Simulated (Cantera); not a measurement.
## Reactions in the system N-Nb-O

Cantera with NASA thermochemical tables; ideal gases at 1 bar, condensed phases pure. Values are per mole of reaction as written; species without (g) are pure solids or liquids, kept so even where they would boil at 1 bar. NbO: taken at fixed stoichiometry.

NbO₂ + N(g) ⇌ NbO + NO(g)

```json
[
 {"T (K)": "1025", "ΔH° (kJ)": "-17.4", "ΔS° (J/K)": "31.6", "ΔG° (kJ)": "-49.8", "log10 K": "2.54"},
 {"T (K)": "1075", "ΔH° (kJ)": "-18.6", "ΔS° (J/K)": "30.5", "ΔG° (kJ)": "-51.4", "log10 K": "2.50"},
 {"T (K)": "1125", "ΔH° (kJ)": "-23.3", "ΔS° (J/K)": "26.2", "ΔG° (kJ)": "-52.7", "log10 K": "2.45"},
 {"T (K)": "1175", "ΔH° (kJ)": "-24.6", "ΔS° (J/K)": "25.0", "ΔG° (kJ)": "-54.0", "log10 K": "2.40"},
 {"T (K)": "1225", "ΔH° (kJ)": "-25.6", "ΔS° (J/K)": "24.2", "ΔG° (kJ)": "-55.3", "log10 K": "2.36"},
 {"T (K)": "1275", "ΔH° (kJ)": "-26.4", "ΔS° (J/K)": "23.6", "ΔG° (kJ)": "-56.4", "log10 K": "2.31"},
 {"T (K)": "1325", "ΔH° (kJ)": "-27.1", "ΔS° (J/K)": "23.0", "ΔG° (kJ)": "-57.6", "log10 K": "2.27"},
 {"T (K)": "1375", "ΔH° (kJ)": "-27.8", "ΔS° (J/K)": "22.5", "ΔG° (kJ)": "-58.7", "log10 K": "2.23"}
]
```
